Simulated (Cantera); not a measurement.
Source: NASA polynomial tables (part measured, part estimated), evaluated in Cantera. Values are per mole of reaction as written; species without (g) are pure solids or liquids, kept so even where they would boil at 1 bar.

2 Ni + NiS2 ⇌ Ni3S2

| T (K) | ΔH° (kJ) | ΔS° (J/K) | ΔG° (kJ) | log10 K |
|---|---|---|---|---|
| 1948 | -74.6 | 43.5 | -159.4 | 4.27 |
| 2098 | -71.2 | 45.2 | -166.0 | 4.13 |
| 2248 | ___ | ___ | ___ | ___ |
| 2398 | -64.3 | 48.3 | -180.1 | 3.92 |
| 2548 | ___ | ___ | ___ | ___ |
| 2698 | -57.4 | 51.0 | -195.0 | 3.77 |
| 2848 | -53.9 | 52.2 | -202.7 | 3.72 |

Some entries are withheld; supply them.


- 2248, ΔH° (kJ): -67.7
- 2248, ΔS° (J/K): 46.8
- 2248, ΔG° (kJ): -172.9
- 2248, log10 K: 4.02
- 2548, ΔH° (kJ): -60.8
- 2548, ΔS° (J/K): 49.7
- 2548, ΔG° (kJ): -187.4
- 2548, log10 K: 3.84
